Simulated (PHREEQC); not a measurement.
A solution holds 0.0052 mol CuCl2, 0.012 mol H2SO4 and 0.00076 mol FeCl3 per kg of water, at 15 °C. It is in equilibrium with CO2 at log p = -1 (atm). Otherwise closed; pH follows from the charge balance.

Computed with PHREEQC (ion-association model, phreeqc.dat).

Give the saturation index SI = log(IAP/K) of Goethite (FeOOH), Hematite (Fe2O3), before anything precipitates. Which could form?

Goethite +1.25; Hematite +4.46. Supersaturated: Goethite, Hematite. (pH 1.77.)

A positive SI says that a solid can form, not how fast.
